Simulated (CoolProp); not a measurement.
A single-stage vapour-compression cycle with the fluid: evaporating at 284.15 K (dew point), condensing at 330.15 K (bubble point), superheat 0 K, subcooling 8 K, compressor efficiency 0.6, no pressure losses. The same conditions are run with several fluids, on thermodynamics alone (safety and materials aside).

Values from CoolProp's reference Helmholtz-energy equation of state of each fluid (isopentane: Lemmon 2006; R123: Younglove 1994; cyclopentane: Gedanitz 2015; vinyl chloride: Thol 2022; acetone: Lemmon 2006; cyclopropane: Polt 1992). The equations of Platzer and Polt are older, rougher fits.

```tsv
fluid	cooling COP	pressure ratio	discharge temperature (K)	refrigerating effect (kJ/kg)	volumetric capacity (kJ/m³)
isopentane	3.23	4.62	336.9	268	459
R123	3.29	4.97	349.1	138	484
cyclopentane	3.40	5.49	363.8	346	246
vinyl chloride	3.29	3.65	381.7	276	1960
acetone	3.41	6.45	384.0	466	189
cyclopropane	3.19	3.24	365.9	335	3230
```
